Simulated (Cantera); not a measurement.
Feed: 1 mol C6H6, 1.2 mol H2O, 7.6 mol N2, equilibrated at 2950 K and 1330 Pa.

These are equilibrium values from Cantera (NASA tables, ideal gas, pure condensed phases), not measurements of a reactor. Candidate condensed phases: C, C6H6, C7H8, C8H18, H2O; 136 gas species. The numbers say what is thermodynamically allowed, not how fast it happens.

Base state: N2 0.448, H 0.322, H2 0.0759, CO 0.0750, HCN 0.0338, CN 0.0141, C3 0.0136, HNC 0.00612 (mole fractions); condensed: C(graphite).

**Question.** What changes in the equilibrium state with this change: temperature from 2950 K to 775 K?

**Answer.** 
```tsv
species	before	after
N2	0.448	0.599
H2	0.0759	0.314
CO	0.0750	0.0607
H	0.322	<1e-9
CN	0.0141	<1e-9
C3	0.0136	<1e-9
H2O	<1e-9	0.0115
CO2	<1e-9	0.0112
HCN	0.0338	2.13e-8
HNC	0.00612	<1e-9
C2H2 (acetylene)	0.00407	<1e-9
C2H	0.00276	<1e-9
C(graphite), mol	2.94	5.05
```

**Question.** What changes in the equilibrium state with this change: C6H6 replaced by acetone?

**Answer.** 
| species | before | after |
|---|---|---|
| N2 | 0.448 | 0.435 |
| H | 0.322 | 0.321 |
| CO | 0.0750 | 0.130 |
| HCN | 0.0338 | 0.0196 |
| C3 | 0.0136 | 0.00283 |
| CN | 0.0141 | 0.00823 |
| H2 | 0.0759 | 0.0752 |
| C5 | 0.000213 | 1.56e-5 |
| C4H2 | 9.12e-5 | 1.11e-5 |
| C(graphite), mol | 2.94 | 0 |
The feed counts by its element totals alone.
